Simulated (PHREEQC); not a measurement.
## Metal-bearing waste water

Solution (30 °C): 0.018 mol CdCl2 and 0.0021 mol NaCl per kg of water. Closed to the air; pH follows from the charge balance.

Equilibrium calculation in PHREEQC: ion-association model, wateq4f.dat.

Give the saturation index SI = log(IAP/K) of CdOHCl (CdOHCl), Halite (NaCl), Cd(OH)2 (Cd(OH)2), before anything precipitates. Which could form?

CdOHCl -1.79; Halite -5.99; Cd(OH)2 -4.65. All of them are undersaturated. (pH 5.71.)

A positive SI says that a solid can form, not how fast.
